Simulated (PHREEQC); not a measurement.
Dissolve 1.7 mol/kgw LiCl, 0.0102 mol/kgw K2SO4 and 0.1 mol/kgw MgCl2 at 25 °C. Closed to the air; pH follows from the charge balance.

All values are PHREEQC results (Pitzer model, pitzer.dat), not measurements.

Q: Give the saturation index SI = log(IAP/K) of Epsomite (MgSO4:7H2O), Sylvite (KCl), Kieserite (MgSO4:H2O), Bischofite (MgCl2:6H2O), before anything precipitates. Which could form?

A: Epsomite -3.14; Sylvite -2.61; Kieserite -4.52; Bischofite -5.96. All of them are undersaturated.

A positive SI says that a solid can form, not how fast.
